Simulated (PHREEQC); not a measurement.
0.47 mol of Pyrite (FeS2) reacts with 1 kg of water holding 0.017 mol/kgw HCl and 0.06 mol/kgw CaCl2 at 25 °C by the database's rate law, with log area 1.5 (m² per mol), exponents 0.67, 0.5 (O2) and -0.11 (H+). O2 is buffered at 0.21 atm. The system is closed to CO2. Nothing may precipitate in this run.

All values are PHREEQC results (ion-association model, phreeqc.dat), not measurements.

| time (s) | pH | dissolved Fe (mol/kgw) | dissolved S (mol/kgw) |
|---|---|---|---|
| 20000 | 1.87 | 4.80e-5 | 9.61e-5 |
| 31700 | 1.87 | 7.61e-5 | 0.000152 |
| 50200 | 1.87 | 0.000121 | 0.000241 |
| 79600 | 1.86 | 0.000191 | 0.000382 |
| 126000 | 1.86 | 0.000302 | 0.000605 |
| 200000 | 1.86 | 0.000480 | 0.000960 |
| 317000 | 1.86 | 0.000760 | 0.00152 |
| 502000 | 1.85 | 0.00120 | 0.00240 |
| 796000 | 1.84 | 0.00190 | 0.00381 |
| 1260000 | 1.83 | 0.00300 | 0.00601 |
| 2000000 | 1.80 | 0.00475 | 0.00949 |
| 3170000 | 1.77 | 0.00747 | 0.0149 |
| 5020000 | 1.73 | 0.0117 | 0.0234 |
| 7960000 | 1.68 | 0.0183 | 0.0367 |
| 1.26e7 | 1.62 | 0.0285 | 0.0569 |
| 2.00e7 | 1.55 | 0.0440 | 0.0881 |

Along this series the solution becomes supersaturated in solids that the run did not let form, among them Gypsum. Species that the database lacks are ignored.
